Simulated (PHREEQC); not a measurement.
0.78 g of hydrous ferric oxide (600 m²/g; 0.2 weak and 0.005 strong sites per Fe, Dzombak-Morel constants, diffuse double layer) in 1 kg of water with 0.1 mol/kgw of an inert sodium salt and 9.6e-06 mol/kgw CdCl2, at 25 °C; the pH is set by adding NaOH or the inert anion's acid. O2 is buffered at 0.21 atm. CO2 from the air is kept out. Nothing may precipitate in this run.

Computed with PHREEQC (ion-association model, wateq4f.dat).

| pH | Cd sorbed (%) | surface charge σ (C/m²) | surface potential ψ (mV) |
|---|---|---|---|
| 3 | 0.0 | 0.363 | 152 |
| 4 | 0.0 | ? | 146 |
| 5 | ? | 0.215 | 126 |
| 6 | 42.8 | ? | 94 |
| 7 | 97.4 | 0.045 | 53 |
| 8 | 100.0 | ? | ? |
| 9 | 100.0 | ? | -42 |
| 10 | 100.0 | -0.093 | -85 |
| 11 | 100.0 | -0.189 | -119 |

Task: Complete the blanks.

Result: 
- 4, surface charge σ (C/m²): 0.321
- 5, Cd sorbed (%): 1.4
- 6, surface charge σ (C/m²): 0.112
- 8, surface charge σ (C/m²): 0.004
- 8, surface potential ψ (mV): 6
- 9, surface charge σ (C/m²): -0.034

The oxide is taken as insoluble; below pH 4 it would dissolve.
